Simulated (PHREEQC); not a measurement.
1 kg of water holding 0.0073 mol MgSO4, 0.0049 mol H3BO3 and 0.0068 mol NaCl is evaporated at 25 °C; the solids stay in contact with the brine. CO2 from the air is kept out. The run lets Bischofite, Bloedite, Brucite, Epsomite, Halite, Hexahydrite, Kieserite, Mirabilite, Thenardite, Borax, Boric_acid,s, NaBO2:4H2O, NaB5O8:5H2O, Teepleite, MgCl2_4H2O precipitate or redissolve, and no other solid.

The series has 28 steps of water left (kg), from 1 to 0.005013.

Computed with PHREEQC (Pitzer model, pitzer.dat).

### Question
Which solids form, in which order, and at which step of the series does each first stand?

### Answer
Boric_acid,s from water left = 0.005013 kg (pH 3.42).

Species that the database lacks are ignored.
